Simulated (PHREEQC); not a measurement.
0.019 g of hydrous ferric oxide (600 m²/g; 0.2 weak and 0.005 strong sites per Fe, Dzombak-Morel constants, diffuse double layer) in 1 kg of water with 0.3 mol/kgw of an inert sodium salt and 1.8e-06 mol MnCl2 and 8.8e-06 mol CdCl2, at 25 °C; the pH is set by adding NaOH or the inert anion's acid. No oxygen is let in. No CO2 enters from the air. No solid was allowed to form.

Base run: PHREEQC, ion-association model, wateq4f.dat. Each further column changes one thing. The table gives Cd sorbed (%).

```
pH   base  no electrostatic term (-no_edl)  background salt from 0.3 to 0.03 mol/kgw  oxide from 0.019 to 0.095 g/kgw
---  ----  -------------------------------  ----------------------------------------  -------------------------------
3     0.0                              0.0                                       0.0                              0.0
3.5   0.0                              0.0                                       0.0                              0.0
4     0.0                              0.0                                       0.0                              0.0
4.5   0.0                              0.0                                       0.0                              0.0
5     0.0                              0.0                                       0.0                              0.2
5.5   0.3                              0.4                                       0.3                              1.3
6     1.7                              3.2                                       1.8                              8.1
6.5   6.5                              9.5                                       6.8                             28.4
7    11.9                             15.5                                      12.4                             51.2
7.5  20.6                             30.8                                      23.3                             71.2
8    46.0                             56.6                                      53.4                             91.0
8.5  77.1                             76.8                                      83.8                             98.4
9    93.8                             86.3                                      96.8                             99.7
```

The oxide is taken as insoluble; below pH 4 it would dissolve.
